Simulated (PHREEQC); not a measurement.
Predominance of Mn at 25 °C: total Mn 4e-06 mol/kgw, in an inert sodium salt; pH is set by adding NaOH or an inert acid, and the ionic strength runs from 0.10 to 0.24 mol/kgw over the map. No CO2 enters from the air. The second axis is pe, inside the stability field of water, with full redox equilibrium. The run lets Pyrochroite, Pyrolusite, Manganite, Hausmannite, Bixbyite precipitate or redissolve, and no other solid.  Each point names the form that holds most of the Mn.

Model: ion-association model, wateq4f.dat, run in PHREEQC.

Question: Which form predominates at each of these points? (1) pH 13, pe -2.5 (Eh -0.15 V); (2) pH 12, pe 6.5 (Eh 0.38 V); (3) pH 2, pe 2 (Eh 0.12 V); (4) pH 13, pe 5 (Eh 0.30 V); (5) pH 12, pe -8.5 (Eh -0.50 V); (6) pH 12, pe -1 (Eh -0.06 V).

Answer: (1) Hausmannite (solid); (2) Pyrolusite (solid); (3) Mn+2; (4) Pyrolusite (solid); (5) Pyrochroite (solid); (6) Hausmannite (solid).

Phases and species missing from the database can't appear, and slow reactions may keep a real system off this map.
